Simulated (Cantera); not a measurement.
Premixed flame

A freely propagating, adiabatic, planar premixed flame of CH4 : H2 : O2 : N2 = 1 : 0.25 : 1.52 : 5.71 (molar parts), unburnt at 575 K and 0.780 bar; mixture-averaged transport, grid criteria slope 0.08 and curve 0.16, no radiation.

Detailed kinetics in Cantera: GRI-Mech 3.0 (53 species, 325 reactions). Burning velocities carry a grid error of a few per cent, more on coarse grids.

```json
[
 {"z (mm)": "-1.56", "T (K)": "575", "u (m/s)": "0.915", "x CH4": "0.118", "x H2": "0.0310", "x O2": "0.179", "x CH2O": "7.70e-8", "x CO2": "1.08e-7", "x H2O2": "<1e-8"},
 {"z (mm)": "-1.04", "T (K)": "579", "u (m/s)": "0.924", "x CH4": "0.117", "x H2": "0.0341", "x O2": "0.178", "x CH2O": "2.36e-6", "x CO2": "3.63e-6", "x H2O2": "1.60e-7"},
 {"z (mm)": "-0.782", "T (K)": "594", "u (m/s)": "0.952", "x CH4": "0.116", "x H2": "0.0379", "x O2": "0.177", "x CH2O": "1.53e-5", "x CO2": "2.55e-5", "x H2O2": "8.02e-7"},
 {"z (mm)": "-0.521", "T (K)": "687", "u (m/s)": "1.11", "x CH4": "0.108", "x H2": "0.0452", "x O2": "0.170", "x CH2O": "0.000148", "x CO2": "0.000315", "x H2O2": "4.33e-6"},
 {"z (mm)": "-0.261", "T (K)": "1122", "u (m/s)": "1.85", "x CH4": "0.0754", "x H2": "0.0568", "x O2": "0.132", "x CH2O": "0.000868", "x CO2": "0.00356", "x H2O2": "9.64e-6"},
 {"z (mm)": "-0.130", "T (K)": "1509", "u (m/s)": "2.52", "x CH4": "0.0426", "x H2": "0.0628", "x O2": "0.0886", "x CH2O": "0.00106", "x CO2": "0.00881", "x H2O2": "4.86e-6"},
 {"z (mm)": "0", "T (K)": "1856", "u (m/s)": "3.14", "x CH4": "0.0130", "x H2": "0.0653", "x O2": "0.0419", "x CH2O": "0.000590", "x CO2": "0.0168", "x H2O2": "1.43e-6"},
 {"z (mm)": "0.130", "T (K)": "2030", "u (m/s)": "3.45", "x CH4": "0.00209", "x H2": "0.0631", "x O2": "0.0145", "x CH2O": "0.000177", "x CO2": "0.0248", "x H2O2": "3.15e-7"},
 {"z (mm)": "0.261", "T (K)": "2085", "u (m/s)": "3.54", "x CH4": "0.000277", "x H2": "0.0612", "x O2": "0.00460", "x CH2O": "3.66e-5", "x CO2": "0.0310", "x H2O2": "8.14e-8"},
 {"z (mm)": "0.521", "T (K)": "2109", "u (m/s)": "3.57", "x CH4": "7.31e-6", "x H2": "0.0613", "x O2": "0.000814", "x CH2O": "1.37e-6", "x CO2": "0.0373", "x H2O2": "3.93e-8"},
 {"z (mm)": "1.04", "T (K)": "2123", "u (m/s)": "3.59", "x CH4": "3.86e-8", "x H2": "0.0624", "x O2": "0.000371", "x CH2O": "1.02e-8", "x CO2": "0.0402", "x H2O2": "3.06e-8"},
 {"z (mm)": "2.08", "T (K)": "2139", "u (m/s)": "3.61", "x CH4": "<1e-8", "x H2": "0.0628", "x O2": "0.000256", "x CH2O": "<1e-8", "x CO2": "0.0404", "x H2O2": "2.34e-8"},
 {"z (mm)": "4.17", "T (K)": "2158", "u (m/s)": "3.64", "x CH4": "<1e-8", "x H2": "0.0631", "x O2": "0.000148", "x CH2O": "<1e-8", "x CO2": "0.0402", "x H2O2": "1.54e-8"}
]
```
x: mole fraction of selected species; z is measured from the peak of heat release.

The laminar burning velocity comes out as 91.4 cm/s. The thermal thickness is 0.521 mm and the peak x(CH2O) is 0.00108. The peak x(H2O2) comes out as 9.65e-6 and the grid points comes out as 146.
